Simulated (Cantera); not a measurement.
Input (Python, Cantera) and output of one run.

```python
import numpy as np
import cantera as ct

gas_names = """
    C CF CF2 CF3 CF4 C2 C2F2 C2F4 C3 C4 C5 F F2
""".split()
cond_names = """
    C(gr)
""".split()


# ... load() reads the species with a 1 bar reference pressure and builds the phases ...
atoms = {
    'C2F6': {'C': 2, 'F': 6},
}
top_T = {'C(gr)': 4500}  # K; cautious upper limits of use, not melting points


# ... equilibrate(T, P, feed) seeds the gas with the atoms and calls Mixture.equilibrate('TP', solver="vcs", rtol=1e-11, max_steps=5000) ...
results = []
feed = {'C2F6': 1}  # mol
T = 3075  # K
P = 19000  # Pa
mix = equilibrate(T, P, feed)
results.append((T, P, feed, dict(zip(mix.species_names, mix.species_moles))))
print(gas.report(threshold=1e-06))
for i in range(1, mix.n_phases):
    print(f"{mix.phase(i).name:16s} {mix.phase_moles(i):12.5e} mol")
```

It prints:

```
       temperature   3075 K
          pressure   19000 Pa
           density   0.021984 kg/m^3
  mean mol. weight   29.582 kg/kmol
   phase of matter   gas

                          1 kg             1 kmol
                     ---------------   ---------------
          enthalpy         3.628e+06        1.0732e+08  J
   internal energy        2.7637e+06        8.1755e+07  J
           entropy            9628.7        2.8483e+05  J/K
    Gibbs function        -2.598e+07       -7.6854e+08  J
 heat capacity c_p            1149.8             34012  J/K
 heat capacity c_v             868.7             25698  J/K

                      mass frac. Y      mole frac. X     chem. pot. / RT
                     ---------------   ---------------   ---------------
                 C        0.00021723        0.00053502           -3.7606
                CF           0.08608          0.082117           -25.642
               CF2           0.50375           0.29799           -47.523
               CF3         0.0084427         0.0036192           -69.404
               CF4         0.0044567         0.0014981           -91.285
                C2        0.00029967        0.00036902           -7.5212
              C2F2        0.00043152        0.00020583           -51.283
              C2F4        9.9942e-06         2.956e-06           -95.046
                C3         0.0043596          0.003579           -11.282
                C4         2.422e-05        1.4913e-05           -15.042
                C5        0.00016598        8.1758e-05           -18.803
                 F           0.39175           0.60998           -21.881
                F2        1.1856e-05        9.2304e-06           -43.762

C(gr)             1.70076e-01 mol
```

These are equilibrium values from Cantera (NASA tables, ideal gas, pure condensed phases), not measurements of a reactor. The feed counts by its element totals alone. Gases not in the tables: C2F6 and larger saturated fluorocarbons.
